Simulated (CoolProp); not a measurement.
A single-stage vapour-compression cycle with the fluid: evaporating at 195.15 K (dew point), condensing at 240.15 K (bubble point), superheat 2 K, subcooling 5 K, compressor efficiency 0.7, no pressure losses. The same conditions are run with several fluids, on thermodynamics alone (safety and materials aside).

Values from CoolProp's reference Helmholtz-energy equation of state of each fluid (carbonyl sulfide: Lemmon 2006; R125: Lemmon 2005; R115: Lemmon 2016; ethylene: Smukala 2000; CHF3 (R23): Penoncello 2003; CH3F (R41): Lemmon 2006).

```tsv
fluid	cooling COP	pressure ratio	discharge temperature (K)	refrigerating effect (kJ/kg)	volumetric capacity (kJ/m³)
carbonyl sulfide	2.53	9.32	364.2	281	235
R125	2.59	11.3	277.3	137	180
R115	2.59	11.2	264.3	104	117
ethylene	2.37	4.79	309.0	337	2330
CHF3 (R23)	2.47	7.15	314.1	185	1060
CH3F (R41)	2.46	7.16	351.2	404	905
```
